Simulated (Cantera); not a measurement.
Source: NASA polynomial tables (part measured, part estimated), evaluated in Cantera. Values are per mole of reaction as written; species without (g) are pure solids or liquids, kept so even where they would boil at 1 bar.

Task: Between 300 and 1898 K, where is each reaction favourable under standard conditions?
- NH3(g) + 3 HBO2(g) → 3 B + N(g) + 3 H2O2(g)

Result: 
- NH3(g) + 3 HBO2(g) → 3 B + N(g) + 3 H2O2(g): ΔG° is 1803 kJ at 300 K and 1811 kJ at 1898 K; it stays positive (K < 1). ΔH° is 1835 kJ and ΔS° 13 J/K at 1898 K.
